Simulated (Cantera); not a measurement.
Standard-state values (1 bar) from the NASA 1993 polynomials, evaluated with Cantera. Values are per mole of reaction as written; species without (g) are pure solids or liquids, kept so even where they would boil at 1 bar.

2 Cr2N + 2 NO(g) = O2(g) + 4 CrN

| T (K) | ΔH° (kJ) | ΔS° (J/K) | ΔG° (kJ) | log10 K |
|---|---|---|---|---|
| 550 | -395.2 | -183.2 | -294.5 | 27.96 |
| 700 | (withheld) | (withheld) | (withheld) | (withheld) |
| 850 | -392.7 | -179.5 | -240.2 | 14.76 |
| 1000 | -392.6 | -179.4 | -213.3 | 11.14 |
| 1150 | -393.3 | -180.0 | -186.3 | 8.46 |
| 1300 | -394.7 | -181.1 | -159.3 | 6.40 |
| 1450 | (withheld) | (withheld) | (withheld) | (withheld) |
| 1600 | -399.7 | -184.5 | -104.4 | 3.41 |
| 1750 | (withheld) | (withheld) | (withheld) | (withheld) |
| 1900 | (withheld) | (withheld) | (withheld) | (withheld) |

Question: Fill in the missing entries.

Answer: 
- 700, ΔH° (kJ): -393.7
- 700, ΔS° (J/K): -180.7
- 700, ΔG° (kJ): -267.2
- 700, log10 K: 19.94
- 1450, ΔH° (kJ): -396.8
- 1450, ΔS° (J/K): -182.7
- 1450, ΔG° (kJ): -132.0
- 1450, log10 K: 4.75
- 1750, ΔH° (kJ): -403.1
- 1750, ΔS° (J/K): -186.6
- 1750, ΔG° (kJ): -76.6
- 1750, log10 K: 2.29
- 1900, ΔH° (kJ): -407.2
- 1900, ΔS° (J/K): -188.8
- 1900, ΔG° (kJ): -48.5
- 1900, log10 K: 1.33
